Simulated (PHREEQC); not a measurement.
PHREEQC input (ion-association model, wateq4f.dat):

```
SOLUTION_SPECIES
  PO4-3 + 3H+ = H3PO4  # constants of phreeqc.dat
    -log_k 21.721
    -delta_h -10.1 kJ
SOLUTION 1
  temp 5
  units mg/L
  pH 2.93
  pe 11.8
  Na 218
  K 4.22
  Ca 681
  Mg 4.05
  Cl 598
  S(6) 1430 as SO4
  Cu(2) 21.6
  P 4.75 as PO4
END
```

Output (species under 1e-12 mol/kgw left out):

```
Initial solution 1.

-----------------------------Solution composition------------------------------

	Elements           Molality       Moles

	Ca                1.704e-02   1.704e-02
	Cl                1.692e-02   1.692e-02
	Cu(2)             3.409e-04   3.409e-04
	K                 1.082e-04   1.082e-04
	Mg                1.671e-04   1.671e-04
	Na                9.511e-03   9.511e-03
	P                 5.016e-05   5.016e-05
	S(6)              1.493e-02   1.493e-02

----------------------------Description of solution----------------------------

                                       pH  =   2.930
                                       pe  =  11.800
                        Activity of water  =   0.999
                 Ionic strength (mol/kgw)  =   6.045e-02
                       Mass of water (kg)  =   1.000e+00
                 Total alkalinity (eq/kg)  =  -1.836e-03
                       Temperature (°C)  =   5.00
                  Electrical balance (eq)  =  -2.738e-04
 Percent error, 100*(Cat-|An|)/(Cat+|An|)  =  -0.37
                               Iterations  =  10
                                  Total H  = 1.110144e+02
                                  Total O  = 5.556614e+01

----------------------------Distribution of species----------------------------

                                               Log       Log       Log    mole V
   Species          Molality    Activity  Molality  Activity     Gamma  cm³/mol

   H+              1.382e-03   1.175e-03    -2.859    -2.930    -0.071      0.00
   OH-             1.960e-12   1.575e-12   -11.708   -11.803    -0.095     (0)
   H2O             5.551e+01   9.990e-01     1.744    -0.000     0.000     18.02
Ca            1.704e-02
   Ca+2            1.279e-02   5.884e-03    -1.893    -2.230    -0.337     (0)
   CaSO4           4.217e-03   4.276e-03    -2.375    -2.369     0.006     (0)
   CaHSO4+         2.964e-05   2.417e-05    -4.528    -4.617    -0.089     (0)
   CaH2PO4+        4.132e-06   3.398e-06    -5.384    -5.469    -0.085     (0)
   CaHPO4          3.407e-09   3.454e-09    -8.468    -8.462     0.006     (0)
   CaOH+           1.003e-12   8.303e-13   -11.999   -12.081    -0.082     (0)
Cl            1.692e-02
   Cl-             1.692e-02   1.362e-02    -1.772    -1.866    -0.094     (0)
   CuCl+           1.853e-06   1.499e-06    -5.732    -5.824    -0.092     (0)
   CuCl2           8.577e-09   8.697e-09    -8.067    -8.061     0.006     (0)
Cu(2)         3.409e-04
   Cu+2            2.488e-04   1.168e-04    -3.604    -3.933    -0.328     (0)
   CuSO4           9.025e-05   9.152e-05    -4.045    -4.038     0.006     (0)
   CuCl+           1.853e-06   1.499e-06    -5.732    -5.824    -0.092     (0)
   CuCl2           8.577e-09   8.697e-09    -8.067    -8.061     0.006     (0)
   CuOH+           1.228e-09   9.932e-10    -8.911    -9.003    -0.092     (0)
   Cu(OH)2         1.740e-12   1.764e-12   -11.759   -11.753     0.006     (0)
K             1.082e-04
   K+              1.060e-04   8.537e-05    -3.975    -4.069    -0.094     (0)
   KSO4-           2.233e-06   1.836e-06    -5.651    -5.736    -0.085     (0)
Mg            1.671e-04
   Mg+2            1.305e-04   6.168e-05    -3.884    -4.210    -0.325     (0)
   MgSO4           3.653e-05   3.704e-05    -4.437    -4.431     0.006     (0)
   MgH2PO4+        5.516e-08   4.537e-08    -7.258    -7.343    -0.085     (0)
   MgHPO4          4.828e-11   4.896e-11   -10.316   -10.310     0.006     (0)
Na            9.511e-03
   Na+             9.330e-03   7.627e-03    -2.030    -2.118    -0.088     (0)
   NaSO4-          1.805e-04   1.485e-04    -3.743    -3.828    -0.085     (0)
   NaHPO4-         2.890e-11   2.377e-11   -10.539   -10.624    -0.085     (0)
P             5.016e-05
   H2PO4-          4.146e-05   3.410e-05    -4.382    -4.467    -0.085     (0)
   H3PO4           4.506e-06   4.569e-06    -5.346    -5.340     0.006     (0)
   CaH2PO4+        4.132e-06   3.398e-06    -5.384    -5.469    -0.085     (0)
   MgH2PO4+        5.516e-08   4.537e-08    -7.258    -7.343    -0.085     (0)
   HPO4-2          3.555e-09   1.598e-09    -8.449    -8.796    -0.347     (0)
   CaHPO4          3.407e-09   3.454e-09    -8.468    -8.462     0.006     (0)
   MgHPO4          4.828e-11   4.896e-11   -10.316   -10.310     0.006     (0)
   NaHPO4-         2.890e-11   2.377e-11   -10.539   -10.624    -0.085     (0)
S(6)          1.493e-02
   SO4-2           9.954e-03   4.450e-03    -2.002    -2.352    -0.350     (0)
   CaSO4           4.217e-03   4.276e-03    -2.375    -2.369     0.006     (0)
   HSO4-           4.197e-04   3.417e-04    -3.377    -3.466    -0.089     (0)
   NaSO4-          1.805e-04   1.485e-04    -3.743    -3.828    -0.085     (0)
   CuSO4           9.025e-05   9.152e-05    -4.045    -4.038     0.006     (0)
   MgSO4           3.653e-05   3.704e-05    -4.437    -4.431     0.006     (0)
   CaHSO4+         2.964e-05   2.417e-05    -4.528    -4.617    -0.089     (0)
   KSO4-           2.233e-06   1.836e-06    -5.651    -5.736    -0.085     (0)

------------------------------Saturation indices-------------------------------

  Phase               SI** log IAP   log K(278 K,   1 atm)

  Antlerite       -10.72     -2.43    8.29  Cu3(OH)4SO4
  Atacamite        -9.27     -0.94    8.33  Cu2(OH)3Cl
  Brochantite     -15.84     -0.50   15.34  Cu4(OH)6SO4
  Brucite         -16.62      1.65   18.27  Mg(OH)2
  Chalcanthite     -3.57     -6.29   -2.72  CuSO4:5H2O
  Cu(OH)2          -7.52      1.93    9.44  Cu(OH)2
  Cu3(PO4)2       -11.74    -48.59  -36.85  Cu3(PO4)2
  Cu3(PO4)2:3H2O  -13.48    -48.60  -35.12  Cu3(PO4)2:3H2O
  CuOCuSO4        -17.76     -4.36   13.40  CuO:CuSO4
  CuSO4           -10.25     -6.28    3.97  CuSO4
  Epsomite         -4.28     -6.56   -2.29  MgSO4:7H2O
  Gypsum            0.02     -4.58   -4.60  CaSO4:2H2O
  H2(g)           -29.46    -32.52   -3.06  H2
  H2O(g)           -2.07     -0.00    2.06  H2O
  Halite           -5.52     -3.98    1.53  NaCl
  Hydroxyapatite  -24.31    -25.82   -1.52  Ca5(PO4)3OH
  Langite         -19.38     -0.50   18.88  Cu4(OH)6SO4:H2O
  Melanothallite  -12.04     -7.66    4.38  CuCl2
  Mirabilite       -4.48     -6.59   -2.11  Na2SO4:10H2O
  O2(g)           -31.55    -34.26   -2.71  O2
  Portlandite     -20.80      3.63   24.43  Ca(OH)2
  Tenorite         -6.50      1.93    8.42  CuO
  Thenardite       -6.44     -6.59   -0.15  Na2SO4

**For a gas, SI = log10(fugacity). Fugacity = pressure * phi / 1 atm.
  For ideal gases, phi = 1.
```

Precipitation was switched off in this run. Species that the database lacks are ignored. H3PO4, which wateq4f.dat lacks, is added to it with the constant of phreeqc.dat. At this temperature some constants are extrapolated from 25 °C, and those without enthalpy data are left unchanged. The database has no phosphate complexes of Cu. Rows of some solids may be left out of the saturation table. Solids whose constants lack an enthalpy keep their 25 °C log K in the table.
